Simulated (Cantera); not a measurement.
A Cantera script and what it prints.

```python
import numpy as np
import cantera as ct

gas_names = """
    C CF CF2 CF3 CF4 CH CHF3 CH2 CH2F2 CH3 CH3F CH4 C2 C2F2 C2F4 C2H C2HF C2H2,acetylene C2H2,vinylidene
    C2H3,vinyl C2H4 C2H5 C2H6 C3 C3H3,propargyl C3H4,allene C3H4,propyne C3H4,cyclo- C3H5,allyl
    C3H6,propylene C3H6,cyclo- C3H7,n-propyl C3H7,i-propyl C3H8 C4 C4H2 C4H4,1,3-cyclo- C4H6,butadiene
    C4H6,2-butyne C4H6,cyclo- C4H8,1-butene C4H8,cis2-buten C4H8,tr2-butene C4H8,isobutene C4H8,cyclo-
    C4H9,n-butyl C4H9,i-butyl C4H9,s-butyl C4H9,t-butyl C4H10,isobutane C4H10,n-butane C5 C5H6,1,3cyclo-
    C5H8,cyclo- C5H10,1-pentene C5H10,cyclo- C5H11,pentyl C5H11,t-pentyl C5H12,n-pentane C5H12,i-pentane
    CH3C(CH3)2CH3 C6H2 C6H5,phenyl C6H6 C6H10,cyclo- C6H12,1-hexene C6H12,cyclo- C6H13,n-hexyl
    C7H7,benzyl C7H8 C7H14,1-heptene C7H15,n-heptyl C7H16,n-heptane C8H8,styrene C8H10,ethylbenz
    C8H16,1-octene C8H17,n-octyl C8H18,isooctane C8H18,n-octane C9H19,n-nonyl C10H8,naphthale
    C10H21,n-decyl C12H9,o-bipheny C12H10,bipheny F F2 H HF H2 H2F2 H3F3 H4F4 H5F5 H6F6 H7F7
""".split()
cond_names = """
    C(gr) C6H6(L) C7H8(L) C8H18(L),n-octa
""".split()


def load(file, names, dense=False):
    # The tables refer to 1 bar. Condensed volumes are neglected.
    table = {s.name: s for s in ct.Species.list_from_file(file)}
    out = []
    for n in names:
        d = dict(table[n].input_data)
        d["thermo"] = dict(d["thermo"], **{"reference-pressure": 1e5})
        if dense:
            d["equation-of-state"] = {"model": "constant-volume", "density": "1e6 g/cm^3"}
        out.append(ct.Species.from_dict(d))
    return out


gas = ct.Solution(thermo="ideal-gas", species=load("nasa_gas.yaml", gas_names))
cond = {s.name: ct.Solution(thermo="fixed-stoichiometry", species=[s], name=s.name)
        for s in load("nasa_condensed.yaml", cond_names, dense=True)}
atoms = {
    'CHF3': {'C': 1, 'H': 1, 'F': 3},
    'CH4': {'C': 1, 'H': 4},
}
top_T = {'C(gr)': 4500}  # K; cautious upper limits of use, not melting points


def equilibrate(T, P, feed):
    n = {}
    for name, mol in feed.items():
        for a, k in atoms[name].items():
            n[a] = n.get(a, 0.0) + k * mol
    gas.TPX = T, P, n
    mass = sum(n.values()) * gas.mean_molecular_weight
    gas.equilibrate("TP")
    valid = [c for c in cond.values() if c.min_temp <= T <= top_T.get(c.name, c.max_temp)]
    mix = ct.Mixture([(gas, mass / gas.mean_molecular_weight)] + [(c, 0.0) for c in valid])
    mix.T, mix.P = T, P
    mix.equilibrate("TP", solver="vcs", rtol=1e-11, max_steps=5000)
    return mix


results = []
feed = {'CHF3': 1, 'CH4': 0.046}  # mol
P = 11  # Pa
for T in [1273, 1423, 1573, 1723, 1873, 2023, 2173]:
    mix = equilibrate(T, P, feed)
    results.append((T, P, feed, dict(zip(mix.species_names, mix.species_moles))))
    x = sorted(zip(gas.X, gas.species_names), reverse=True)
    print(f"T = {T:g} K  P = {P:g} Pa  gas = {mix.phase_moles(0):.4g} mol")
    print("   x: " + "  ".join(f"{s} {v:.3e}" for v, s in x if v > 0.001))
    print("   condensed (mol): " + ("  ".join(f"{mix.phase(i).name} {mix.phase_moles(i):.4g}"
          for i in range(1, mix.n_phases) if mix.phase_moles(i) > 1e-12) or "none"))
```

Result:

```
T = 1273 K  P = 11 Pa  gas = 1.638 mol
   x: HF 7.228e-01  CF4 2.771e-01
   condensed (mol): C(gr) 0.592
T = 1423 K  P = 11 Pa  gas = 1.639 mol
   x: HF 7.224e-01  CF4 2.766e-01
   condensed (mol): C(gr) 0.5916
T = 1573 K  P = 11 Pa  gas = 1.648 mol
   x: HF 7.183e-01  CF4 2.711e-01  CF2 5.993e-03  F 4.305e-03
   condensed (mol): C(gr) 0.5887
T = 1723 K  P = 11 Pa  gas = 1.713 mol
   x: HF 6.911e-01  CF4 2.377e-01  CF2 3.576e-02  F 3.430e-02  CF3 1.092e-03
   condensed (mol): C(gr) 0.5756
T = 1873 K  P = 11 Pa  gas = 2.018 mol
   x: HF 5.866e-01  F 1.702e-01  CF4 1.206e-01  CF2 1.199e-01  CF3 2.318e-03
   condensed (mol): C(gr) 0.5551
T = 2023 K  P = 11 Pa  gas = 2.598 mol
   x: HF 4.558e-01  F 4.071e-01  CF2 1.246e-01  CF4 9.429e-03  CF 2.113e-03  CF3 1.000e-03
   condensed (mol): C(gr) 0.6897
T = 2173 K  P = 11 Pa  gas = 2.86 mol
   x: F 5.317e-01  HF 4.139e-01  CF2 4.858e-02  CF 5.398e-03
   condensed (mol): C(gr) 0.8907
```

Cantera equilibrium calculation (NASA polynomials, part measured and part estimated; ideal gas, pure solids and liquids). Gases not in the tables: C2F6 and larger saturated fluorocarbons.
